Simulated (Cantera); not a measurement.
## Adiabatic ignition

An adiabatic, constant-volume homogeneous reactor starts with 2.93 % C2H4, 20.4 % O2, 76.7 % N2, equivalence ratio 0.43, at 1673 K and 1000000 Pa.

Computed with Cantera and GRI-Mech 3.0 (53 species, 325 reactions). GRI-Mech 3.0 was tuned for natural gas; its chemistry of ethylene as a main component is partial and can be far from experiment.

```tsv
t (s)	T (K)	P (bar)	x C2H4	x O2	x NO	x C2H	x NO2	x H2	x OH
2.00e-6	1678	10.0	0.0280	0.203	1.59e-10	1.04e-8	<1e-12	0.000313	0.000176
6.93e-6	2696	16.3	<1e-12	0.115	0.000237	<1e-12	7.29e-7	0.00131	0.0119
2.40e-5	2791	16.8	<1e-12	0.113	0.00150	<1e-12	3.06e-6	0.000799	0.00999
8.33e-5	2784	16.8	<1e-12	0.112	0.00532	<1e-12	1.08e-5	0.000785	0.00978
0.000289	2766	16.7	<1e-12	0.107	0.0140	<1e-12	2.82e-5	0.000753	0.00931
0.00100	2749	16.6	<1e-12	0.103	0.0223	<1e-12	4.46e-5	0.000724	0.00887
0.00347	2747	16.5	<1e-12	0.103	0.0234	<1e-12	4.67e-5	0.000720	0.00881
0.0120	2747	16.5	<1e-12	0.103	0.0234	<1e-12	4.67e-5	0.000720	0.00881
0.0416	2747	16.5	<1e-12	0.103	0.0234	<1e-12	4.67e-5	0.000720	0.00881
0.144	2747	16.5	<1e-12	0.103	0.0234	<1e-12	4.67e-5	0.000720	0.00881
0.500	2747	16.5	<1e-12	0.103	0.0234	<1e-12	4.67e-5	0.000720	0.00881
```
x: mole fraction; the columns are a selection and need not sum to one.

```
Item                                                              Result
---------------------------------  -------------------------------------
time of steepest temperature rise                                3.01 µs
temperature at 0.500 s                                            2747 K
equilibrium temperature                                           2747 K
x(C2H4) at 0.500 s                 <1e-12 (gas-phase equilibrium <1e-12)
x(O2) at 0.500 s                     0.103 (gas-phase equilibrium 0.103)
x(NO) at 0.500 s                   0.0234 (gas-phase equilibrium 0.0234)
```
